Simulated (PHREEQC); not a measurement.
Part of a PHREEQC output (ion-association model, wateq4f.dat) (species under 1e-09 mol/kgw left out):

```
Initial solution 1.

-----------------------------Solution composition------------------------------

	Elements           Molality       Moles

	Cd                1.800e-01   1.800e-01
	Cl                8.226e-01   8.226e-01
	Cu(2)             2.300e-01   2.300e-01

----------------------------Description of solution----------------------------

                                       pH  =   2.707      Charge balance
                                       pe  =   4.000
                        Activity of water  =   0.985
                 Ionic strength (mol/kgw)  =   6.832e-01
                       Mass of water (kg)  =   1.000e+00
                 Total alkalinity (eq/kg)  =  -2.600e-03
                       Temperature (°C)  =  25.00
                  Electrical balance (eq)  =   4.575e-13
 Percent error, 100*(Cat-|An|)/(Cat+|An|)  =   0.00
                               Iterations  =  10
                                  Total H  = 1.110150e+02
                                  Total O  = 5.550622e+01

----------------------------Distribution of species----------------------------

                                               Log       Log       Log    mole V
   Species          Molality    Activity  Molality  Activity     Gamma  cm³/mol

   H+              2.600e-03   1.962e-03    -2.585    -2.707    -0.122      0.00
   H2O             5.551e+01   9.848e-01     1.744    -0.007     0.000     18.07
Cd            1.800e-01
   CdCl+           8.497e-02   6.353e-02    -1.071    -1.197    -0.126     (0)
   CdCl2           6.784e-02   7.940e-02    -1.168    -1.100     0.068     (0)
   CdCl3-          2.009e-02   1.502e-02    -1.697    -1.823    -0.126     (0)
   Cd+2            7.100e-03   2.219e-03    -2.149    -2.654    -0.505     (0)
   CdOHCl          1.126e-08   1.317e-08    -7.949    -7.880     0.068     (0)
Cl            8.226e-01
   Cl-             4.816e-01   2.998e-01    -0.317    -0.523    -0.206     (0)
   CdCl+           8.497e-02   6.353e-02    -1.071    -1.197    -0.126     (0)
   CdCl2           6.784e-02   7.940e-02    -1.168    -1.100     0.068     (0)
   CuCl+           5.117e-02   3.213e-02    -1.291    -1.493    -0.202     (0)
   CdCl3-          2.009e-02   1.502e-02    -1.697    -1.823    -0.126     (0)
   CuCl2           4.420e-03   5.173e-03    -2.355    -2.286     0.068     (0)
   CuCl3-          8.764e-06   5.503e-06    -5.057    -5.259    -0.202     (0)
   CuCl4-2         4.292e-08   8.268e-09    -7.367    -8.083    -0.715     (0)
   CdOHCl          1.126e-08   1.317e-08    -7.949    -7.880     0.068     (0)
Cu(2)         2.300e-01
   Cu+2            1.744e-01   3.982e-02    -0.758    -1.400    -0.641     (0)
   CuCl+           5.117e-02   3.213e-02    -1.291    -1.493    -0.202     (0)
   CuCl2           4.420e-03   5.173e-03    -2.355    -2.286     0.068     (0)
   CuCl3-          8.764e-06   5.503e-06    -5.057    -5.259    -0.202     (0)
   CuOH+           3.184e-07   1.999e-07    -6.497    -6.699    -0.202     (0)
   Cu2(OH)2+2      5.595e-08   1.749e-08    -7.252    -7.757    -0.505     (0)
   CuCl4-2         4.292e-08   8.268e-09    -7.367    -8.083    -0.715     (0)

------------------------------Saturation indices-------------------------------

  Phase               SI** log IAP   log K(298 K,   1 atm)

  Atacamite        -2.56      4.78    7.34  Cu2(OH)3Cl
  Cd(gamma)       -24.24    -10.65   13.59  Cd
  Cd(OH)2         -10.90      2.75   13.65  Cd(OH)2
  Cd(OH)2(a)      -10.98      2.75   13.73  Cd(OH)2
  CdCl2            -3.02     -3.70   -0.68  CdCl2
  CdCl2:2.5H2O     -1.78     -3.72   -1.94  CdCl2:2.5H2O
  CdCl2:H2O        -2.00     -3.71   -1.71  CdCl2:H2O
  CdMetal         -24.14    -10.65   13.49  Cd
  CdOHCl           -4.00     -0.48    3.52  CdOHCl
  Cu(OH)2          -4.64      4.00    8.64  Cu(OH)2
  H2(g)           -13.41    -16.56   -3.15  H2
  H2O(g)           -1.52     -0.01    1.51  H2O
  Melanothallite   -6.18     -2.45    3.73  CuCl2
  Monteponite     -11.02      2.75   13.77  CdO
  O2(g)           -56.37    -59.26   -2.89  O2
  Tenorite         -3.61      4.01    7.62  CuO

**For a gas, SI = log10(fugacity). Fugacity = pressure * phi / 1 atm.
  For ideal gases, phi = 1.
```

Problem. What share of the Cu does its main species hold, and what mean charge does dissolved Cu carry?

Solution. Cu+2 holds 76 % of the Cu; over all its species the charge per Cu is 1.74.

This is a speciation only: nothing precipitates in the calculation. Rows of some solids may be left out of the saturation table. The pe isn't typed and stays at its default of 4, so the indices of metals, sulfur and redox gases mean little.
